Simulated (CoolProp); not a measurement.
A single-stage vapour-compression cycle with the fluid: evaporating at 263.15 K (dew point), condensing at 328.15 K (bubble point), superheat 5 K, subcooling 2 K, compressor efficiency 0.7, no pressure losses. The same conditions are run with several fluids, on thermodynamics alone (safety and materials aside).

The numbers come from the reference Helmholtz-energy equation of state of each fluid (1-butene: Lemmon 2005; sulfur dioxide: Gao 2016; R236FA: Pan 2012; n-butane: Bücker 2006; R1233zd(E): Akasaka 2022; R125: Lemmon 2005) in CoolProp.

Rank 1-butene, sulfur dioxide, R236FA, n-butane, R1233zd(E), R125 by cooling COP, highest first.

sulfur dioxide (2.21), R1233zd(E) (2.19), 1-butene (2.15), n-butane (2.11), R236FA (1.91), R125 (1.40)

| fluid | pressure ratio | discharge temperature (K) | refrigerating effect (kJ/kg) | volumetric capacity (kJ/m³) |
|---|---|---|---|---|
| 1-butene | 7.71 | 353.8 | 258 | 589 |
| sulfur dioxide | 9.52 | 480.6 | 305 | 911 |
| R236FA | 9.53 | 335.6 | 89.6 | 443 |
| n-butane | 8.10 | 344.6 | 249 | 465 |
| R1233zd(E) | 11.1 | 352.5 | 136 | 249 |
| R125 | 5.88 | 345.5 | 56.8 | 1670 |
